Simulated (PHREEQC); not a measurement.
Predominance of Mn at 25 °C: total Mn 4e-06 mol/kgw, Cl 0.00017, in an inert sodium salt; pH is set by adding NaOH or an inert acid, and the ionic strength runs from 0.011 to 0.15 mol/kgw over the map. No CO2 enters from the air. The second axis is pe, inside the stability field of water, with full redox equilibrium. The run lets Pyrochroite, Pyrolusite, Manganite, Hausmannite, Bixbyite precipitate or redissolve, and no other solid.  Each point names the form that holds most of the Mn.

All values are PHREEQC results (ion-association model, wateq4f.dat), not measurements.

Question: Which form predominates at each of these points? (1) pH 12, pe -6 (Eh -0.35 V); (2) pH 13, pe -10 (Eh -0.59 V); (3) pH 1, pe 10 (Eh 0.59 V); (4) pH 10, pe 9 (Eh 0.53 V).

Answer: (1) Pyrochroite (solid); (2) Pyrochroite (solid); (3) Mn+2; (4) Pyrolusite (solid).

Phases and species missing from the database can't appear, and slow reactions may keep a real system off this map.  Bromine and chlorine redox is not in the database.
